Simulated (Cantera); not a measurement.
Input (Python, Cantera):

```python
import numpy as np
import cantera as ct

gas = ct.Solution("gri30.yaml")
gas.TPX = 800, 500000, {'C2H6': 1, 'O2': 6.86, 'N2': 29.5}
inlet = ct.Reservoir(gas, clone=True)
gas.equilibrate("HP")  # start burning
reactor = ct.IdealGasConstPressureReactor(gas, energy="on", clone=False)
exhaust = ct.Reservoir(gas, clone=True)
tau = [0.034, 0.017, 0.0081, 0.0039, 0.0019, 0.00091, 0.00044, 0.00021, 0.0001, 5e-05][0]
for a, b in ((inlet, reactor), (reactor, exhaust)):
    ct.MassFlowController(a, b, mdot=lambda t: reactor.mass / tau)
net = ct.ReactorNet([reactor])
show = ['C2H6', 'O2', 'H', 'CH2', 'O']

rows = []
print(f"{'tau/s':>10s}{'T/K':>9s}" + "".join(f"{s:>11s}" for s in show))
for tau in [0.034, 0.017, 0.0081, 0.0039, 0.0019, 0.00091, 0.00044, 0.00021, 0.0001, 5e-05]:
    net.initial_time = 0.0
    net.advance(30 * tau)
    before = gas.X
    net.advance(40 * tau)
    drift = np.max(np.abs(gas.X - before) / (gas.X + 1e-9))
    rows.append([gas.T, *gas[show].X, drift])
    print(f"{tau:10.3e}{gas.T:9.1f}" + "".join(f"{x:11.3e}" for x in gas[show].X))
```

Output:

```
     tau/s      T/K       C2H6         O2          H        CH2          O
 3.400e-02   1833.6  1.090e-06  8.866e-02  3.595e-06  8.654e-09  6.526e-05
 1.700e-02   1831.6  1.834e-06  8.868e-02  6.418e-06  1.598e-08  9.506e-05
 8.100e-03   1828.4  3.130e-06  8.875e-02  1.236e-05  3.085e-08  1.459e-04
 3.900e-03   1823.4  5.224e-06  8.887e-02  2.383e-05  5.947e-08  2.242e-04
 1.900e-03   1816.0  8.605e-06  8.909e-02  4.515e-05  1.145e-07  3.393e-04
 9.100e-04   1804.3  1.443e-05  8.951e-02  8.481e-05  2.254e-07  5.070e-04
 4.400e-04   1786.5  2.459e-05  9.027e-02  1.517e-04  4.389e-07  7.237e-04
 2.100e-04   1757.7  4.471e-05  9.174e-02  2.564e-04  8.581e-07  9.661e-04
 1.000e-04   1708.1  9.408e-05  9.479e-02  3.816e-04  1.680e-06  1.094e-03
 5.000e-05    800.0  2.677e-02  1.836e-01  4.303e-20  1.151e-30  6.122e-20
```

Model: GRI-Mech 3.0 (53 species, 325 reactions), integrated in Cantera.
